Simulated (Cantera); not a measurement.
Mixture: 8.40 % C2H4, 12.6 % O2, 79.0 % N2, at 2930 Torr, adiabatic and at constant pressure. Ignition delay is the time to a rise of 400 K.

Model: GRI-Mech 3.0 (53 species, 325 reactions), integrated in Cantera. GRI-Mech 3.0 was tuned for natural gas; its chemistry of ethylene as a main component is partial and can be far from experiment.

Problem. Predict: delay at 1125 K; delay at 1175 K; delay at 1225 K; delay at 1275 K; delay at 1325 K; delay at 1375 K; delay at 1425 K; apparent activation energy between 1325 and 1425 K.

Solution. 
```json
{
  "delay at 1125 K": "7.98 ms",
  "delay at 1175 K": "1.83 ms",
  "delay at 1225 K": "0.477 ms",
  "delay at 1275 K": "0.146 ms",
  "delay at 1325 K": "55.6 µs",
  "delay at 1375 K": "28.8 µs",
  "delay at 1425 K": "18.4 µs",
  "apparent activation energy between 1325 and 1425 K": "170 kJ/mol"
}
```
